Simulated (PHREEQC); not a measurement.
# Sulfide liquor: speciation

Consider water at 20 °C with 0.0026 mol/kgw NaHS, 4.6e-07 mol/kgw NaOH and 0.00038 mol/kgw ZnCl2. Closed to the air; pH follows from the charge balance.

All values are PHREEQC results (ion-association model, phreeqc.dat), not measurements.

**Question.** Give the saturation index SI = log(IAP/K) of Zn(OH)2(e) (Zn(OH)2), Sphalerite (ZnS), before anything precipitates. Which could form?

**Answer.** Zn(OH)2(e) -5.95; Sphalerite +5.31. Supersaturated: Sphalerite. (pH 9.20.)
